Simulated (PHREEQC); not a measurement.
**Alkaline etch or developer (model solution)**

Dissolve 0.15 mol/kgw TMAH, 4.9e-05 mol/kgw Na2SiO3 and 0.028 mol/kgw K2CO3 at 65 °C. Closed to the air; pH follows from the charge balance.

All values are PHREEQC results (ion-association model, phreeqc.dat), not measurements.

Q: Give the saturation index SI = log(IAP/K) of SiO2(a) (SiO2), Chalcedony (SiO2), Quartz (SiO2), before anything precipitates. Which could form?

A: SiO2(a) -4.92; Chalcedony -4.20; Quartz -3.88. All of them are undersaturated. (pH 11.91.)

(CH3)4N+ isn't in the database: it is added as a free cation with an ion size of 4 Å. Away from 25 °C the constants follow the database's enthalpies or fits; those with neither stay at their 25 °C values.
